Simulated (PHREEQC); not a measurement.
Part of a PHREEQC output (ion-association model, wateq4f.dat) (species under 1e-09 mol/kgw left out):

```
Initial solution 1.

-----------------------------Solution composition------------------------------

	Elements           Molality       Moles

	Cl                3.200e-05   3.200e-05
	F                 2.820e-01   2.820e-01
	Si                4.700e-02   4.700e-02

----------------------------Description of solution----------------------------

                                       pH  =   1.128      Charge balance
                                       pe  =   4.000
                        Activity of water  =   0.998
                 Ionic strength (mol/kgw)  =   1.373e-01
                       Mass of water (kg)  =   1.000e+00
                 Total alkalinity (eq/kg)  =  -2.820e-01
                       Temperature (°C)  =  20.00
                  Electrical balance (eq)  =   1.926e-11
 Percent error, 100*(Cat-|An|)/(Cat+|An|)  =   0.00
                               Iterations  =  13
                                  Total H  = 1.111168e+02
                                  Total O  = 5.551136e+01

----------------------------Distribution of species----------------------------

                                               Log       Log       Log    mole V
   Species          Molality    Activity  Molality  Activity     Gamma  cm³/mol

   H+              9.156e-02   7.450e-02    -1.038    -1.128    -0.090      0.00
   H2O             5.551e+01   9.975e-01     1.744    -0.001     0.000     18.05
Cl            3.200e-05
   Cl-             3.200e-05   2.375e-05    -4.495    -4.624    -0.129     (0)
F             2.820e-01
   SiF6-2          4.571e-02   1.562e-02    -1.340    -1.806    -0.466     (0)
   HF              7.270e-03   7.503e-03    -2.138    -2.125     0.014     (0)
   H2F2            1.699e-04   1.753e-04    -3.770    -3.756     0.014     (0)
   F-              9.937e-05   7.341e-05    -4.003    -4.134    -0.132     (0)
   HF2-            2.743e-06   2.027e-06    -5.562    -5.693    -0.132     (0)
Si            4.700e-02
   SiF6-2          4.571e-02   1.562e-02    -1.340    -1.806    -0.466     (0)
   H4SiO4          1.286e-03   1.327e-03    -2.891    -2.877     0.014     (0)

------------------------------Saturation indices-------------------------------

  Phase               SI** log IAP   log K(293 K,   1 atm)

  Chalcedony        0.74     -2.87   -3.61  SiO2
  Cristobalite      0.78     -2.87   -3.66  SiO2
  H2(g)           -10.26    -13.38   -3.13  H2
  H2O(g)           -1.64     -0.00    1.64  H2O
  O2(g)           -64.40    -67.26   -2.85  O2
  Quartz            1.18     -2.87   -4.06  SiO2
  Silicagel         0.20     -2.87   -3.07  SiO2
  SiO2(a)          -0.12     -2.87   -2.75  SiO2

**For a gas, SI = log10(fugacity). Fugacity = pressure * phi / 1 atm.
  For ideal gases, phi = 1.
```

Task: What share of the F does its main species hold, and what mean charge does dissolved F carry?

Result: SiF6-2 holds 97 % of the F; over all its species the charge per F is -0.32.

No solid was allowed to form. Examples of supersaturated solids here: Quartz (slow to form), Chalcedony (slow to form). Others may be too. Species that the database lacks are ignored. SiF6-2 is the database's only silicon fluoride. Rows of some solids may be left out of the saturation table. The pe isn't typed and stays at its default of 4, so the indices of metals, sulfur and redox gases mean little.
